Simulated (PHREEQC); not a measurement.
Solution (25 °C): 49 mmol/kgw Al2(SO4)3. Closed to the air; pH follows from the charge balance.

Model: ion-association model, wateq4f.dat, run in PHREEQC.

Question: Give the saturation index SI = log(IAP/K) of Gibbsite (Al(OH)3), Boehmite (AlOOH), Al(OH)3(a) (Al(OH)3), Basaluminite (Al4(OH)10SO4), before anything precipitates. Which could form?

Answer: Gibbsite +0.73; Boehmite +0.26; Al(OH)3(a) -1.96; Basaluminite +2.91. Supersaturated: Gibbsite, Boehmite, Basaluminite. (pH 3.90.)
